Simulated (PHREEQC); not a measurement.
Synthetic water in mmol/kgw, 15 °C, pH 6.63: Na 91.3; K 0.000455; Ca 18; Mg 2.08; Cl 128; S(6) 1.21; Alkalinity (meq/kgw) 0.0276; Ba 0.02; Sr 0.0614.

Cl is adjusted to close the charge balance.
Valence states are taken as typed.

Computed with PHREEQC (Pitzer model, pitzer.dat).

* **ionic strength**: 0.153 mol/kgw
* **specific conductance**: 10400 µS/cm
* **density**: 1.005 g/cm³
* **osmotic coefficient**: 0.910

```tsv
species	molality	activity	log γ
Cl-	0.129	0.0953	-0.132
Na+	0.0913	0.0702	-0.114
Ca+2	0.0180	0.00615	-0.466
Mg+2	0.00208	0.000737	-0.451
SO4-2	0.00121	0.000255	-0.676
Sr+2	6.14e-5	2.13e-5	-0.461
HCO3-	2.78e-5	2.35e-5	-0.074
Ba+2	2.00e-5	6.32e-6	-0.500
CO2	1.38e-5	1.41e-5	0.009
K+	4.55e-7	3.42e-7	-0.124
H+	2.93e-7	2.34e-7	-0.097
OH-	2.86e-8	1.93e-8	-0.171
CO3-2	1.52e-8	3.64e-9	-0.621
HSO4-	5.71e-9	4.34e-9	-0.119
MgOH+	2.16e-9	1.97e-9	-0.041
MgCO3	1.98e-9	1.98e-9	0.000
```

This is a speciation only: nothing precipitates in the calculation. Examples of supersaturated solids here: Barite. Others may be too. Species that the database lacks are ignored.
